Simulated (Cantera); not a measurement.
A perfectly stirred reactor is fed with 9.96 % CH3OH, 14.9 % O2, 56.2 % N2, 18.9 % H2O, equivalence ratio 1.0, at 500000 Pa; it is adiabatic with a 698 K inlet, and is followed from long to short residence time, starting on the burning branch (τ in s: 0.051, 0.022, 0.0095, 0.0041, 0.0018, 0.00075, 0.00032, 0.00014, 6e-05).

Computed with Cantera and GRI-Mech 3.0 (53 species, 325 reactions). GRI-Mech 3.0 was tuned for natural gas; its chemistry of methanol as a main component is partial and can be far from experiment.

One state of this run: T (K) = 2174; x CH3OH = 3.04e-6; x O2 = 0.00475; x H2O = 0.361; x CH2O = 2.91e-6; x CH2 = 5.72e-8; x NO = 0.000155; x H2O2 = 2.67e-7. x: mole fraction; the columns are a selection and need not sum to one.

Question: Which value of τ (s) does it belong to?
A. 0.0095
B. 6.0e-5
C. 0.0018
D. 0.00032

Answer: A, 0.0095
